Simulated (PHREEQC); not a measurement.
Part of a PHREEQC output (ion-association model, wateq4f.dat) (species under 1e-09 mol/kgw left out):

```
Initial solution 1.

-----------------------------Solution composition------------------------------

	Elements           Molality       Moles

	Cl                4.480e-02   4.480e-02
	F                 3.100e-04   3.100e-04
	Fe(2)             9.500e-03   9.500e-03
	Na                3.431e-02   3.431e-02
	S(6)              9.500e-03   9.500e-03
	Zn                5.400e-03   5.400e-03

----------------------------Description of solution----------------------------

                                       pH  =   5.755      Charge balance
                                       pe  =   4.000
                        Activity of water  =   0.998
                 Ionic strength (mol/kgw)  =   7.625e-02
                       Mass of water (kg)  =   1.000e+00
                 Total alkalinity (eq/kg)  =   8.387e-15
                       Temperature (°C)  =  25.00
                  Electrical balance (eq)  =   9.673e-14
 Percent error, 100*(Cat-|An|)/(Cat+|An|)  =   0.00
                               Iterations  =   5
                                  Total H  = 1.110124e+02
                                  Total O  = 5.554422e+01

----------------------------Distribution of species----------------------------

                                               Log       Log       Log    mole V
   Species          Molality    Activity  Molality  Activity     Gamma  cm³/mol

   H+              2.104e-06   1.760e-06    -5.677    -5.755    -0.078      0.00
   OH-             7.264e-09   5.679e-09    -8.139    -8.246    -0.107     (0)
   H2O             5.551e+01   9.983e-01     1.744    -0.001     0.000     18.07
Cl            4.480e-02
   Cl-             4.438e-02   3.479e-02    -1.353    -1.459    -0.106     (0)
   ZnCl+           2.087e-04   1.645e-04    -3.681    -3.784    -0.103     (0)
   FeCl+           2.013e-04   1.610e-04    -3.696    -3.793    -0.097     (0)
   ZnCl2           5.887e-06   5.991e-06    -5.230    -5.222     0.008     (0)
   ZnOHCl          1.128e-06   1.148e-06    -5.948    -5.940     0.008     (0)
   ZnCl3-          2.967e-07   2.338e-07    -6.528    -6.631    -0.103     (0)
   ZnCl4-2         9.952e-09   4.077e-09    -8.002    -8.390    -0.388     (0)
F             3.100e-04
   F-              2.894e-04   2.262e-04    -3.539    -3.645    -0.107     (0)
   FeF+            9.523e-06   7.587e-06    -5.021    -5.120    -0.099     (0)
   ZnF+            7.047e-06   5.615e-06    -5.152    -5.251    -0.099     (0)
   NaF             3.460e-06   3.522e-06    -5.461    -5.453     0.008     (0)
   HF              5.867e-07   5.971e-07    -6.232    -6.224     0.008     (0)
Fe(2)         9.500e-03
   Fe+2            7.768e-03   3.354e-03    -2.110    -2.474    -0.365     (0)
   FeSO4           1.521e-03   1.548e-03    -2.818    -2.810     0.008     (0)
   FeCl+           2.013e-04   1.610e-04    -3.696    -3.793    -0.097     (0)
   FeF+            9.523e-06   7.587e-06    -5.021    -5.120    -0.099     (0)
   FeOH+           7.519e-07   6.016e-07    -6.124    -6.221    -0.097     (0)
   FeHSO4+         2.247e-08   1.790e-08    -7.648    -7.747    -0.099     (0)
Na            3.431e-02
   Na+             3.387e-02   2.705e-02    -1.470    -1.568    -0.098     (0)
   NaSO4-          4.374e-04   3.518e-04    -3.359    -3.454    -0.095     (0)
   NaF             3.460e-06   3.522e-06    -5.461    -5.453     0.008     (0)
S(6)          9.500e-03
   SO4-2           6.379e-03   2.595e-03    -2.195    -2.586    -0.391     (0)
   FeSO4           1.521e-03   1.548e-03    -2.818    -2.810     0.008     (0)
   ZnSO4           1.050e-03   1.069e-03    -2.979    -2.971     0.008     (0)
   NaSO4-          4.374e-04   3.518e-04    -3.359    -3.454    -0.095     (0)
   Zn(SO4)2-2      5.595e-05   2.255e-05    -4.252    -4.647    -0.395     (0)
   HSO4-           5.590e-07   4.440e-07    -6.253    -6.353    -0.100     (0)
   FeHSO4+         2.247e-08   1.790e-08    -7.648    -7.747    -0.099     (0)
Zn            5.400e-03
   Zn+2            4.069e-03   1.757e-03    -2.390    -2.755    -0.365     (0)
   ZnSO4           1.050e-03   1.069e-03    -2.979    -2.971     0.008     (0)
   ZnCl+           2.087e-04   1.645e-04    -3.681    -3.784    -0.103     (0)
   Zn(SO4)2-2      5.595e-05   2.255e-05    -4.252    -4.647    -0.395     (0)
   ZnF+            7.047e-06   5.615e-06    -5.152    -5.251    -0.099     (0)
   ZnCl2           5.887e-06   5.991e-06    -5.230    -5.222     0.008     (0)
   ZnOH+           1.372e-06   1.093e-06    -5.863    -5.961    -0.099     (0)
   ZnOHCl          1.128e-06   1.148e-06    -5.948    -5.940     0.008     (0)
   ZnCl3-          2.967e-07   2.338e-07    -6.528    -6.631    -0.103     (0)
   ZnCl4-2         9.952e-09   4.077e-09    -8.002    -8.390    -0.388     (0)
   Zn(OH)2         6.993e-09   7.117e-09    -8.155    -8.148     0.008     (0)

------------------------------Saturation indices-------------------------------

  Phase               SI** log IAP   log K(298 K,   1 atm)

  Bianchite        -3.58     -5.35   -1.76  ZnSO4:6H2O
  Goslarite        -3.39     -5.35   -1.96  ZnSO4:7H2O
  H2(g)           -19.51    -22.66   -3.15  H2
  H2O(g)           -1.51     -0.00    1.51  H2O
  Halite           -4.61     -3.03    1.58  NaCl
  Melanterite      -2.86     -5.07   -2.21  FeSO4:7H2O
  Mirabilite       -4.61     -5.73   -1.11  Na2SO4:10H2O
  O2(g)           -44.17    -47.06   -2.89  O2
  Thenardite       -5.54     -5.72   -0.18  Na2SO4
  Zincite(c)       -2.39      8.75   11.14  ZnO
  Zincosite        -8.35     -5.34    3.01  ZnSO4
  Zn(OH)2-a        -3.70      8.75   12.45  Zn(OH)2
  Zn(OH)2-b        -3.00      8.75   11.75  Zn(OH)2
  Zn(OH)2-c        -3.45      8.75   12.20  Zn(OH)2
  Zn(OH)2-e        -2.75      8.75   11.50  Zn(OH)2
  Zn(OH)2-g        -2.96      8.75   11.71  Zn(OH)2
  Zn2(OH)2SO4      -4.09      3.41    7.50  Zn2(OH)2SO4
  Zn2(OH)3Cl       -4.91     10.29   15.20  Zn2(OH)3Cl
  Zn3O(SO4)2      -20.95     -1.93   19.02  ZnO:2ZnSO4
  Zn4(OH)6SO4      -7.48     20.92   28.40  Zn4(OH)6SO4
  Zn5(OH)8Cl2      -9.16     29.34   38.50  Zn5(OH)8Cl2
  ZnCl2           -12.70     -5.67    7.03  ZnCl2
  ZnF2             -8.53    -10.05   -1.52  ZnF2
  ZnMetal         -36.51    -10.76   25.76  Zn
  ZnO(a)           -2.56      8.75   11.31  ZnO
  ZnSO4:H2O        -4.77     -5.34   -0.57  ZnSO4:H2O

**For a gas, SI = log10(fugacity). Fugacity = pressure * phi / 1 atm.
  For ideal gases, phi = 1.
```

### Question
What share of the Fe does its main species hold, and what mean charge does dissolved Fe carry?

### Answer
Fe+2 holds 82 % of the Fe; over all its species the charge per Fe is 1.66.

Precipitation was switched off in this run. Species that the database lacks are ignored. Fluoro complexes past AlF4- and FeF3 are missing from the database. Rows of some solids may be left out of the saturation table. The pe isn't typed and stays at its default of 4, so the indices of metals, sulfur and redox gases mean little.
